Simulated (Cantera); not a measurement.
What does this Cantera script print?

```python
import numpy as np
import cantera as ct

gas_names = """
    N2 H
""".split()
cond_names = """
    NH4CL(a) NH4CL(b) Cs(cr) Cs(L) CsCL(a) CsCL(b) CsCL(L)
""".split()


# ... load() reads the species with a 1 bar reference pressure and builds the phases ...
species = {s.name: s for s in load("nasa_gas.yaml", gas_names) + load("nasa_condensed.yaml", cond_names)}
# Each term lists the table entries of one substance; the one whose range holds T is used.
reactions = {
    '2 NH4Cl + 2 Cs = N2(g) + 2 CsCl + 8 H(g)':
        [(-2, ['NH4CL(a)', 'NH4CL(b)']), (-2, ['Cs(cr)', 'Cs(L)']), (1, ['N2']), (2, ['CsCL(a)', 'CsCL(b)', 'CsCL(L)']), (8, ['H'])],
}


def pick(names, T):
    return next(species[n] for n in names if species[n].thermo.min_temp <= T <= species[n].thermo.max_temp)


results = []
for label, terms in reactions.items():
    print(label)
    print("     T/K   dH/kJ  dS/(J/K)   dG/kJ   log10 K")
    for T in [548, 573, 598, 623, 648, 673, 698, 723, 748, 773]:
        used = [(nu, pick(names, T)) for nu, names in terms]
        dH = sum(nu * s.thermo.h(T) for nu, s in used) / 1e6
        dS = sum(nu * s.thermo.s(T) for nu, s in used) / 1e3
        dG = dH - T * dS / 1e3
        logK = -dG * 1e6 / (ct.gas_constant * T * np.log(10))
        results.append((label, T, dH, dS, dG, logK, [s.name for _, s in used]))
        print(f"{T:8g} {dH:8.1f} {dS:8.1f} {dG:8.1f} {logK:8.2f}")
```

Output:

```
2 NH4Cl + 2 Cs = N2(g) + 2 CsCl + 8 H(g)
     T/K   dH/kJ  dS/(J/K)   dG/kJ   log10 K
     548   1487.8    950.2    967.1   -92.18
     573   1489.2    952.8    943.3   -85.99
     598   1490.6    955.1    919.4   -80.31
     623   1491.8    957.1    895.5   -75.08
     648   1492.9    958.9    871.6   -70.26
     673   1494.0    960.5    847.6   -65.78
     698   1494.9    961.8    823.6   -61.63
     723   1495.8    963.0    799.5   -57.76
     748   1504.0    974.2    775.4   -54.14
     773   1504.7    975.0    751.0   -50.75
```

Cantera with NASA thermochemical tables; ideal gases at 1 bar, condensed phases pure. Condensed species are held in their standard states even where they would react or evaporate.
